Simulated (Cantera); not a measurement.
Charge: 1 mol SF₆, 0.021 mol O₂, equilibrated at 775 K and 100 bar.

Equilibrium computed with Cantera from the NASA thermochemical tables; the gas is ideal and each condensed phase is pure. Candidate condensed phases: S; 25 gas species. The ideal-gas law is rough above about 30 bar. Equilibrium is a limit: real reactors are often held back by kinetics, nucleation or transport.

Base state: SF₆ 0.979, O₂ 0.0206 (mole fractions); condensed: gas only.

Problem. What changes in the equilibrium state with this change: temperature from 775 K to 1823.15 K?

Solution. 
```tsv
species	before	after
SF₆	0.979	0.904
F	3.32e-8	0.0514
SF₄	<1e-9	0.0195
O₂	0.0206	0.0154
SF₅	<1e-9	0.00200
F₂	3.52e-9	0.00328
SO₂F₂	1.15e-8	0.00394
SOF₂	<1e-9	0.000297
```
The tables' values for SF₅, SOF₂, SF₃ are old estimates; treat these amounts as uncertain.

Problem. What changes in the equilibrium state with this change: temperature from 775 K to 2523.15 K?

Solution. 
```tsv
species	before	after
F	3.32e-8	0.631
SF₄	<1e-9	0.282
SF₆	0.979	0.0261
SF₃	<1e-9	0.0189
F₂	3.52e-9	0.0224
O₂	0.0206	0.00158
SOF₂	<1e-9	0.00931
SF₅	<1e-9	0.00614
SF₂	<1e-9	0.00204
FO	<1e-9	0.000168
SO₂F₂	1.15e-8	0.000866
```
The tables' values for SF₃, SOF₂, SF₅ are old estimates; treat these amounts as uncertain.
